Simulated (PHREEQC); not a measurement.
Part of a PHREEQC output (ion-association model, phreeqc.dat) (species under 1e-09 mol/kgw left out):

```
Initial solution 1.

-----------------------------Solution composition------------------------------

	Elements           Molality       Moles

	Na                6.002e-03   6.002e-03
	P                 5.900e-03   5.900e-03
	S(6)              5.100e-05   5.100e-05

----------------------------Description of solution----------------------------

                                       pH  =   4.801      Charge balance
                                       pe  =   4.000
    Specific Conductance (µS/cm,  25°C)  = 474
                        Density (g/cm³)  =   0.99757
                               Volume (L)  =   1.00315
                        Activity of water  =   1.000
                 Ionic strength (mol/kgw)  =   6.097e-03
                       Mass of water (kg)  =   1.000e+00
                 Total alkalinity (eq/kg)  =  -8.701e-14
                       Temperature (°C)  =  25.00
                  Electrical balance (eq)  =   2.636e-13
 Percent error, 100*(Cat-|An|)/(Cat+|An|)  =   0.00
                               Iterations  =   9
                                  Total H  = 1.110242e+02
                                  Total O  = 5.553002e+01

----------------------------Distribution of species----------------------------

                                               Log       Log       Log    mole V
   Species          Molality    Activity  Molality  Activity     Gamma  cm³/mol

   H+              1.702e-05   1.580e-05    -4.769    -4.801    -0.032      0.00
   H2O             5.551e+01   9.998e-01     1.744    -0.000     0.000     18.07
Na            6.002e-03
   Na+             6.001e-03   5.529e-03    -2.222    -2.257    -0.036     -1.41
   NaSO4-          1.081e-06   9.976e-07    -5.966    -6.001    -0.035     14.13
   NaHPO4-         2.481e-07   2.289e-07    -6.605    -6.640    -0.035     33.89
P             5.900e-03
   H2PO4-          5.858e-03   5.404e-03    -2.232    -2.267    -0.035     33.26
   HPO4-2          2.939e-05   2.123e-05    -4.532    -4.673    -0.141      6.89
   H3PO4           1.256e-05   1.257e-05    -4.901    -4.901     0.001     47.41
   NaHPO4-         2.481e-07   2.289e-07    -6.605    -6.640    -0.035     33.89
S(6)          5.100e-05
   SO4-2           4.986e-05   3.600e-05    -4.302    -4.444    -0.141     14.69
   NaSO4-          1.081e-06   9.976e-07    -5.966    -6.001    -0.035     14.13
   HSO4-           6.009e-08   5.531e-08    -7.221    -7.257    -0.036     40.32

------------------------------Saturation indices-------------------------------

  Phase               SI** log IAP   log K(298 K,   1 atm)

  H2(g)           -17.65    -20.75   -3.10  H2
  H2O(g)           -1.50     -0.00    1.50  H2O
  O2(g)           -47.98    -50.88   -2.89  O2

**For a gas, SI = log10(fugacity). Fugacity = pressure * phi / 1 atm.
  For ideal gases, phi = 1.
```

### Question
What share of the S does its main species hold, and what mean charge does dissolved S carry?

### Answer
SO4-2 holds 98 % of the S; over all its species the charge per S is -1.98.

This is a speciation only: nothing precipitates in the calculation. Rows of some solids may be left out of the saturation table. The pe isn't typed and stays at its default of 4, so the indices of metals, sulfur and redox gases mean little.
